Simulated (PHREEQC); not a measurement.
PHREEQC input (Pitzer model, pitzer.dat):

```
SOLUTION 1
  temp 25
  units mol/kgw
  pH 7 charge
  S(6) 2.29
  Na 0.38
  Si 4.2e-05
END
```

Output (species under 1e-10 mol/kgw left out):

```
Initial solution 1.

-----------------------------Solution composition------------------------------

	Elements           Molality       Moles

	Na                3.800e-01   3.800e-01
	S(6)              2.290e+00   2.290e+00
	Si                4.200e-05   4.200e-05

----------------------------Description of solution----------------------------

                                       pH  =  -0.683      Charge balance
                                       pe  =   4.000
    Specific Conductance (µS/cm,  25°C)  = 439190
                        Density (g/cm³)  =   1.13245
                               Volume (L)  =   1.08875
                        Activity of water  =   0.900
                 Ionic strength (mol/kgw)  =   3.371e+00
                       Mass of water (kg)  =   1.000e+00
                 Total alkalinity (eq/kg)  =  -4.200e+00
                       Temperature (°C)  =  25.00
                  Electrical balance (eq)  =  -9.535e-13
 Percent error, 100*(Cat-|An|)/(Cat+|An|)  =  -0.00
                               Iterations  =  26
                         Gamma iterations  =   6
                      Osmotic coefficient  =   1.14252
                         Density of water  =   0.99704
                                  Total H  = 1.152126e+02
                                  Total O  = 6.466638e+01

----------------------------Distribution of species----------------------------

                                                    MacInnes  MacInnes
                                MacInnes       Log       Log       Log    mole V
   Species          Molality    Activity  Molality  Activity     Gamma  cm³/mol

   H+              2.450e+00   4.818e+00     0.389     0.683     0.294      0.00
   H2O             5.551e+01   9.000e-01     1.744    -0.046     0.000     18.07
Na            3.800e-01
   Na+             3.800e-01   4.746e-01    -0.420    -0.324     0.097      0.59
S(6)          2.290e+00
   HSO4-           1.750e+00   1.244e+00     0.243     0.095    -0.148     41.69
   SO4-2           5.404e-01   2.711e-03    -0.267    -2.567    -2.300     23.35
Si            4.200e-05
   H4SiO4          4.200e-05   4.000e-05    -4.377    -4.398    -0.021     52.08

------------------------------Saturation indices-------------------------------

  Phase               SI** log IAP   log K(298 K,   1 atm)

  Chalcedony       -0.76     -4.31   -3.55  SiO2
  H2O(g)           -1.55     -0.05    1.50  H2O
  Mirabilite       -2.43     -3.67   -1.24  Na2SO4:10H2O
  Quartz           -0.33     -4.31   -3.98  SiO2
  SiO2(a)          -1.64     -4.31   -2.66  SiO2
  Thenardite       -2.91     -3.21   -0.30  Na2SO4

**For a gas, SI = log10(fugacity). Fugacity = pressure * phi / 1 atm.
  For ideal gases, phi = 1.
```

No solid was allowed to form. Complexes and solids missing from the database can't appear. In brines, pH and single-ion activities rest on the MacInnes convention. Rows of some solids may be left out of the saturation table. The pe isn't typed and stays at its default of 4, so the indices of metals, sulfur and redox gases mean little.
